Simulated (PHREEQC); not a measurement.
PHREEQC input (ion-association model, wateq4f.dat):

```
SOLUTION 1
  temp 73
  units mmol/kgw
  pH 7 charge
  Cl 4
  Pb 2
  N(5) 8.228
  Na 0.028
  Zn 4.1
END
```

Output:

```
Initial solution 1.

-----------------------------Solution composition------------------------------

	Elements           Molality       Moles

	Cl                4.000e-03   4.000e-03
	N(5)              8.228e-03   8.228e-03
	Na                2.800e-05   2.800e-05
	Pb                2.000e-03   2.000e-03
	Zn                4.100e-03   4.100e-03

----------------------------Description of solution----------------------------

                                       pH  =   5.052      Charge balance
                                       pe  =   4.000
                        Activity of water  =   1.000
                 Ionic strength (mol/kgw)  =   1.715e-02
                       Mass of water (kg)  =   1.000e+00
                 Total alkalinity (eq/kg)  =   2.270e-13
                       Temperature (°C)  =  73.00
                  Electrical balance (eq)  =   2.911e-12
 Percent error, 100*(Cat-|An|)/(Cat+|An|)  =   0.00
                               Iterations  =  13
                                  Total H  = 1.110125e+02
                                  Total O  = 5.553091e+01

----------------------------Distribution of species----------------------------

                                               Log       Log       Log    mole V
   Species          Molality    Activity  Molality  Activity     Gamma  cm³/mol

   H+              1.001e-05   8.866e-06    -5.000    -5.052    -0.053      0.00
   OH-             2.322e-08   2.005e-08    -7.634    -7.698    -0.064     (0)
   H2O             5.551e+01   9.997e-01     1.744    -0.000     0.000     18.46
Cl            4.000e-03
   Cl-             3.521e-03   3.042e-03    -2.453    -2.517    -0.063     (0)
   PbCl+           3.409e-04   2.954e-04    -3.467    -3.530    -0.062     (0)
   ZnCl+           1.355e-04   1.174e-04    -3.868    -3.930    -0.063     (0)
   PbCl2           6.554e-07   6.580e-07    -6.183    -6.182     0.002     (0)
   ZnCl2           4.397e-07   4.415e-07    -6.357    -6.355     0.002     (0)
   ZnOHCl          2.619e-08   2.630e-08    -7.582    -7.580     0.002     (0)
   PbCl3-          2.368e-09   2.052e-09    -8.626    -8.688    -0.062     (0)
   ZnCl3-          2.231e-09   1.931e-09    -8.652    -8.714    -0.063     (0)
   PbCl4-2         7.285e-12   4.108e-12   -11.138   -11.386    -0.249     (0)
   ZnCl4-2         7.121e-12   4.087e-12   -11.147   -11.389    -0.241     (0)
H(0)          7.344e-22
   H2              3.672e-22   3.687e-22   -21.435   -21.433     0.002     (0)
N(5)          8.228e-03
   NO3-            8.124e-03   6.994e-03    -2.090    -2.155    -0.065     (0)
   PbNO3+          1.045e-04   9.053e-05    -3.981    -4.043    -0.062     (0)
Na            2.800e-05
   Na+             2.800e-05   2.432e-05    -4.553    -4.614    -0.061     (0)
O(0)          1.344e-36
   O2              6.722e-37   6.748e-37   -36.173   -36.171     0.002     (0)
Pb            2.000e-03
   Pb+2            1.551e-03   8.750e-04    -2.809    -3.058    -0.249     (0)
   PbCl+           3.409e-04   2.954e-04    -3.467    -3.530    -0.062     (0)
   PbNO3+          1.045e-04   9.053e-05    -3.981    -4.043    -0.062     (0)
   PbOH+           2.220e-06   1.924e-06    -5.654    -5.716    -0.062     (0)
   PbCl2           6.554e-07   6.580e-07    -6.183    -6.182     0.002     (0)
   Pb2OH+3         1.367e-07   3.769e-08    -6.864    -7.424    -0.560     (0)
   PbCl3-          2.368e-09   2.052e-09    -8.626    -8.688    -0.062     (0)
   Pb3(OH)4+2      1.250e-10   7.051e-11    -9.903   -10.152    -0.249     (0)
   Pb(OH)2         8.407e-11   8.440e-11   -10.075   -10.074     0.002     (0)
   PbCl4-2         7.285e-12   4.108e-12   -11.138   -11.386    -0.249     (0)
   Pb(OH)3-        1.261e-16   1.093e-16   -15.899   -15.961    -0.062     (0)
   Pb(OH)4-2       5.005e-23   2.823e-23   -22.301   -22.549    -0.249     (0)
Zn            4.100e-03
   Zn+2            3.956e-03   2.315e-03    -2.403    -2.635    -0.233     (0)
   ZnCl+           1.355e-04   1.174e-04    -3.868    -3.930    -0.063     (0)
   ZnOH+           7.601e-06   6.587e-06    -5.119    -5.181    -0.062     (0)
   ZnCl2           4.397e-07   4.415e-07    -6.357    -6.355     0.002     (0)
   ZnOHCl          2.619e-08   2.630e-08    -7.582    -7.580     0.002     (0)
   ZnCl3-          2.231e-09   1.931e-09    -8.652    -8.714    -0.063     (0)
   Zn(OH)2         3.691e-10   3.706e-10    -9.433    -9.431     0.002     (0)
   ZnCl4-2         7.121e-12   4.087e-12   -11.147   -11.389    -0.241     (0)
   Zn(OH)3-        1.525e-16   1.321e-16   -15.817   -15.879    -0.062     (0)
   Zn(OH)4-2       4.187e-24   2.362e-24   -23.378   -23.627    -0.249     (0)

------------------------------Saturation indices-------------------------------

  Phase               SI** log IAP   log K(346 K,   1 atm)

  Cotunnite        -3.89     -8.09   -4.20  PbCl2
  H2(g)           -18.10    -21.43   -3.33  H2
  H2O(g)           -0.44     -0.00    0.44  H2O
  Halite           -8.81     -7.13    1.68  NaCl
  Litharge         -4.01      7.05   11.06  PbO
  Massicot         -4.16      7.05   11.20  PbO
  Minium          -24.00     39.24   63.25  Pb3O4
  O2(g)           -33.08    -36.17   -3.09  O2
  Pb(OH)2           0.32      7.05    6.73  Pb(OH)2
  Pb2O(OH)2       -12.11     14.09   26.20  PbO:Pb(OH)2
  Pb2O3           -28.84     32.20   61.04  Pb2O3
  PbMetal         -15.37    -11.06    4.31  Pb
  PbO:0.3H2O       -5.93      7.05   12.98  PbO:0.33H2O
  Plattnerite     -16.96     25.15   42.11  PbO2
  Zincite(c)       -1.45      7.47    8.92  ZnO
  Zn(NO3)2:6H2O   -10.95     -6.95    4.00  Zn(NO3)2:6H2O
  Zn(OH)2-a        -4.98      7.47   12.45  Zn(OH)2
  Zn(OH)2-b        -4.28      7.47   11.75  Zn(OH)2
  Zn(OH)2-c        -4.73      7.47   12.20  Zn(OH)2
  Zn(OH)2-e        -4.03      7.47   11.50  Zn(OH)2
  Zn(OH)2-g        -4.24      7.47   11.71  Zn(OH)2
  Zn2(OH)3Cl       -7.83      7.37   15.20  Zn2(OH)3Cl
  Zn5(OH)8Cl2     -16.29     22.21   38.50  Zn5(OH)8Cl2
  ZnCl2           -12.92     -7.67    5.25  ZnCl2
  ZnMetal         -32.65    -10.64   22.02  Zn
  ZnO(a)           -3.84      7.47   11.31  ZnO

**For a gas, SI = log10(fugacity). Fugacity = pressure * phi / 1 atm.
  For ideal gases, phi = 1.
```

This is a speciation only: nothing precipitates in the calculation. Examples of supersaturated solids here: Pb(OH)2. Others may be too. Species that the database lacks are ignored. Constants without temperature data keep their 25 °C values here. Rows of some solids may be left out of the saturation table. The pe isn't typed and stays at its default of 4, so the indices of metals, sulfur and redox gases mean little. Solids whose constants lack an enthalpy keep their 25 °C log K in the table.
